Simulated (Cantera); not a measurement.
Premixed flame

A freely propagating, adiabatic, planar premixed flame of 8.64 % C₂H₆, 15.6 % O₂, 75.8 % N₂, unburnt at 650 K and 0.987 atm; mixture-averaged transport, grid criteria slope 0.08 and curve 0.16, no radiation.

Detailed kinetics in Cantera: GRI-Mech 3.0 (53 species, 325 reactions). Burning velocities carry a grid error of a few per cent, more on coarse grids.

```csv
z (mm),T (K),u (m/s),x C₂H₆,x O₂,x CH₄,x CH₂O,x H₂O₂,x O
-3.26,652,0.290,0.0857,0.154,2.32e-5,1.33e-6,9.59e-7,<1e-8
-2.17,657,0.295,0.0849,0.152,9.77e-5,6.96e-6,4.35e-6,<1e-8
-1.63,675,0.305,0.0836,0.149,0.000317,3.09e-5,1.55e-5,<1e-8
-1.09,749,0.345,0.0789,0.139,0.00125,0.000180,6.80e-5,<1e-8
-0.543,1018,0.488,0.0558,0.104,0.00484,0.00104,0.000250,1.51e-8
-0.272,1276,0.629,0.0258,0.0673,0.00865,0.00182,0.000142,2.54e-6
0,1530,0.774,0.00341,0.0311,0.0110,0.000665,3.01e-6,1.59e-5
0.272,1669,0.852,0.000265,0.0127,0.00891,0.000120,2.50e-7,1.19e-5
0.543,1730,0.884,8.01e-5,0.00579,0.00724,4.27e-5,7.61e-8,5.23e-6
1.09,1771,0.906,2.48e-5,0.00174,0.00608,1.34e-5,1.66e-8,1.08e-6
2.17,1787,0.914,6.70e-6,0.000389,0.00559,4.32e-6,<1e-8,1.32e-7
4.35,1791,0.917,2.57e-6,6.36e-5,0.00525,2.09e-6,<1e-8,1.74e-8
8.69,1791,0.917,1.74e-6,7.38e-6,0.00483,1.57e-6,<1e-8,<1e-8
```
x: mole fraction of selected species; z is measured from the peak of heat release.

```json
{
  "laminar_burning_velocity": "28.7 cm/s",
  "thermal_thickness": "1.09 mm",
  "peak x(CH₄)": "0.0110",
  "peak x(CH₂O)": "0.00182",
  "peak x(H₂O₂)": "0.000266",
  "peak x(O)": "1.69e-5"
}
```
